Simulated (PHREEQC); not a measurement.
Part of a PHREEQC output (ion-association model, phreeqc.dat) (species under 1e-09 mol/kgw left out):

```
Initial solution 1.

-----------------------------Solution composition------------------------------

	Elements           Molality       Moles

	C(4)              1.330e-03   1.330e-03  Equilibrium with CO2(g)
	Cl                1.100e-04   1.100e-04
	Fe(3)             1.640e-04   1.640e-04
	Li                1.100e-04   1.100e-04
	S(6)              1.725e-02   1.725e-02

----------------------------Description of solution----------------------------

                                       pH  =   1.749      Charge balance
                                       pe  =   4.000
    Specific Conductance (µS/cm,  75°C)  = 17568
                        Density (g/cm³)  =   0.97592
                               Volume (L)  =   1.02648
                        Activity of water  =   0.999
                 Ionic strength (mol/kgw)  =   2.437e-02
                       Mass of water (kg)  =   1.000e+00
                 Total alkalinity (eq/kg)  =  -3.433e-02
                       Total CO2 (mol/kg)  =   1.330e-03
                       Temperature (°C)  =  75.00
                  Electrical balance (eq)  =   4.130e-15
 Percent error, 100*(Cat-|An|)/(Cat+|An|)  =   0.00
                               Iterations  =  14
                                  Total H  = 1.110465e+02
                                  Total O  = 5.557788e+01

----------------------------Distribution of species----------------------------

                                               Log       Log       Log    mole V
   Species          Molality    Activity  Molality  Activity     Gamma  cm³/mol

   H+              2.046e-02   1.782e-02    -1.689    -1.749    -0.060      0.00
   H2O             5.551e+01   9.993e-01     1.744    -0.000     0.000     18.48
C(4)          1.330e-03
   CO2             1.330e-03   1.338e-03    -2.876    -2.874     0.002     37.08
   (CO2)2          1.132e-07   1.139e-07    -6.946    -6.944     0.002     74.15
   HCO3-           4.185e-08   3.573e-08    -7.378    -7.447    -0.069     25.85
Cl            1.100e-04
   Cl-             1.100e-04   9.283e-05    -3.959    -4.032    -0.074     17.76
   FeCl+2          4.037e-08   2.123e-08    -7.394    -7.673    -0.279     (0)
Fe(3)         1.640e-04
   FeSO4+          1.206e-04   1.027e-04    -3.919    -3.988    -0.070     (0)
   FeOH+2          1.669e-05   8.776e-06    -4.778    -5.057    -0.279     (0)
   FeHSO4+2        1.312e-05   6.756e-06    -4.882    -5.170    -0.288     (0)
   Fe+3            6.729e-06   1.949e-06    -5.172    -5.710    -0.538     (0)
   Fe(SO4)2-       5.841e-06   4.948e-06    -5.234    -5.306    -0.072     (0)
   Fe(OH)2+        9.681e-07   8.266e-07    -6.014    -6.083    -0.069     (0)
   FeCl+2          4.037e-08   2.123e-08    -7.394    -7.673    -0.279     (0)
   Fe2(OH)2+4      5.031e-09   3.533e-10    -8.298    -9.452    -1.154     (0)
Li            1.100e-04
   Li+             1.091e-04   9.352e-05    -3.962    -4.029    -0.067     -2.33
   LiSO4-          8.929e-07   7.604e-07    -6.049    -6.119    -0.070     (0)
S(6)          1.725e-02
   HSO4-           1.355e-02   1.148e-02    -1.868    -1.940    -0.072     41.52
   SO4-2           3.549e-03   1.863e-03    -2.450    -2.730    -0.280     16.08
   FeSO4+          1.206e-04   1.027e-04    -3.919    -3.988    -0.070     (0)
   FeHSO4+2        1.312e-05   6.756e-06    -4.882    -5.170    -0.288     (0)
   Fe(SO4)2-       5.841e-06   4.948e-06    -5.234    -5.306    -0.072     (0)
   LiSO4-          8.929e-07   7.604e-07    -6.049    -6.119    -0.070     (0)

------------------------------Saturation indices-------------------------------

  Phase               SI** log IAP   log K(348 K,   1 atm)

  CO2(g)           -1.00     -2.87   -1.87  CO2	 Pressure   0.1 atm, phi 1.000
  Fe(OH)3(a)       -5.36     -0.46    4.89  Fe(OH)3
  Goethite          2.06     -0.46   -2.52  FeOOH
  H2(g)           -11.70    -14.83   -3.13  H2
  H2O(g)           -0.42     -0.00    0.42  H2O
  Hematite          6.33     -0.93   -7.26  Fe2O3
  O2(g)           -45.80    -48.90   -3.10  O2

**For a gas, SI = log10(fugacity). Fugacity = pressure * phi / 1 atm.
  For ideal gases, phi = 1.
```

Q: What share of the Fe does its main species hold, and what mean charge does dissolved Fe carry?

A: FeSO4+ holds 74 % of the Fe; over all its species the charge per Fe is 1.19.

No solid was allowed to form. The solution is supersaturated, for example in Hematite (slow to form), Goethite (slow to form), so a real one may precipitate; this is no full list. Constants without temperature data keep their 25 °C values here. Rows of some solids may be left out of the saturation table. The pe isn't typed and stays at its default of 4, so the indices of metals, sulfur and redox gases mean little. Solids whose constants lack an enthalpy keep their 25 °C log K in the table.
